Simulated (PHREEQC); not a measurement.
PHREEQC input (ion-association model, wateq4f.dat):

```
SOLUTION 1
  temp 25
  units mol/kgw
  pH 7 charge
  S(6) 0.145
  Fe(2) 0.11
  Mg 0.035
END
```

Output:

```
Initial solution 1.

-----------------------------Solution composition------------------------------

	Elements           Molality       Moles

	Fe(2)             1.100e-01   1.100e-01
	Mg                3.500e-02   3.500e-02
	S(6)              1.450e-01   1.450e-01

----------------------------Description of solution----------------------------

                                       pH  =   5.881      Charge balance
                                       pe  =   4.000
                        Activity of water  =   0.996
                 Ionic strength (mol/kgw)  =   2.927e-01
                       Mass of water (kg)  =   1.000e+00
                 Total alkalinity (eq/kg)  =   2.011e-16
                       Temperature (°C)  =  25.00
                  Electrical balance (eq)  =  -8.546e-14
 Percent error, 100*(Cat-|An|)/(Cat+|An|)  =  -0.00
                               Iterations  =   9
                                  Total H  = 1.110124e+02
                                  Total O  = 5.608622e+01

----------------------------Distribution of species----------------------------

                                               Log       Log       Log    mole V
   Species          Molality    Activity  Molality  Activity     Gamma  cm³/mol

   H+              1.678e-06   1.314e-06    -5.775    -5.881    -0.106      0.00
   OH-             1.123e-08   7.590e-09    -7.950    -8.120    -0.170     (0)
   H2O             5.551e+01   9.963e-01     1.744    -0.002     0.000     18.07
Fe(2)         1.100e-01
   Fe+2            5.786e-02   1.691e-02    -1.238    -1.772    -0.534     (0)
   FeSO4           5.214e-02   5.577e-02    -1.283    -1.254     0.029     (0)
   FeOH+           5.677e-06   4.055e-06    -5.246    -5.392    -0.146     (0)
   FeHSO4+         6.562e-07   4.817e-07    -6.183    -6.317    -0.134     (0)
   Fe(OH)2         2.446e-11   2.617e-11   -10.611   -10.582     0.029     (0)
   Fe(OH)3-        1.032e-15   7.372e-16   -14.986   -15.132    -0.146     (0)
H(0)          2.285e-23
   H2              1.143e-23   1.222e-23   -22.942   -22.913     0.029     (0)
Mg            3.500e-02
   MgSO4           1.969e-02   2.106e-02    -1.706    -1.676     0.029     (0)
   Mg+2            1.531e-02   4.845e-03    -1.815    -2.315    -0.500     (0)
   MgOH+           1.791e-08   1.334e-08    -7.747    -7.875    -0.128     (0)
O(0)          0.000e+00
   O2              0.000e+00   0.000e+00   -46.587   -46.558     0.029     (0)
S(6)          1.450e-01
   SO4-2           7.317e-02   1.854e-02    -1.136    -1.732    -0.596     (0)
   FeSO4           5.214e-02   5.577e-02    -1.283    -1.254     0.029     (0)
   MgSO4           1.969e-02   2.106e-02    -1.706    -1.676     0.029     (0)
   HSO4-           3.372e-06   2.369e-06    -5.472    -5.625    -0.153     (0)
   FeHSO4+         6.562e-07   4.817e-07    -6.183    -6.317    -0.134     (0)

------------------------------Saturation indices-------------------------------

  Phase               SI** log IAP   log K(298 K,   1 atm)

  Brucite          -7.40      9.44   16.84  Mg(OH)2
  Epsomite         -1.92     -4.06   -2.14  MgSO4:7H2O
  H2(g)           -19.76    -22.91   -3.15  H2
  H2O(g)           -1.51     -0.00    1.51  H2O
  Melanterite      -1.31     -3.51   -2.21  FeSO4:7H2O
  O2(g)           -43.67    -46.56   -2.89  O2

**For a gas, SI = log10(fugacity). Fugacity = pressure * phi / 1 atm.
  For ideal gases, phi = 1.
```

Precipitation was switched off in this run. Species that the database lacks are ignored. Rows of some solids may be left out of the saturation table. The pe isn't typed and stays at its default of 4, so the indices of metals, sulfur and redox gases mean little.
